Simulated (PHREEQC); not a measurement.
Solution (20 °C): 3.5 mmol/kgw CsI, 4.1 mmol/kgw HCl, 47 mmol/kgw ZnBr2, 56 mmol/kgw Cs2SO4 and 31 mmol/kgw H3PO4. Closed to the air; pH follows from the charge balance.

Equilibrium calculation in PHREEQC: ion-association model, wateq4f.dat.

```json
{
 "pH": "2.03",
 "ionic_strength": "0.246 mol/kgw",
 "activity_of_water": "0.994",
 "total_alkalinity": "-35.1 meq/kg"
}
```

| species | molality | activity | log γ |
|---|---|---|---|
| Cs+ | 0.116 | 0.0856 | -0.130 |
| Br- | 0.0938 | 0.0695 | -0.130 |
| Zn+2 | 0.0293 | 0.00909 | -0.508 |
| SO4-2 | 0.0270 | 0.00738 | -0.563 |
| H2PO4- | 0.0163 | 0.0120 | -0.134 |
| H3PO4 | 0.0147 | 0.0156 | 0.025 |
| ZnSO4 | 0.0143 | 0.0151 | 0.025 |
| H+ | 0.0119 | 0.00941 | -0.102 |
| HSO4- | 0.00847 | 0.00607 | -0.145 |
| Cl- | 0.00402 | 0.00281 | -0.156 |
| I- | 0.00350 | 0.00259 | -0.130 |
| Zn(SO4)2-2 | 0.00313 | 0.000943 | -0.521 |
| ZnBr+ | 0.000224 | 0.000166 | -0.130 |
| ZnCl+ | 7.79e-5 | 5.49e-5 | -0.152 |
| ZnBr2 | 4.34e-6 | 4.59e-6 | 0.025 |
| HPO4-2 | 2.74e-7 | 7.67e-8 | -0.553 |

Precipitation was switched off in this run. H3PO4, which wateq4f.dat lacks, is added to it with the constant of phreeqc.dat. The database has no phosphate complexes of Zn.
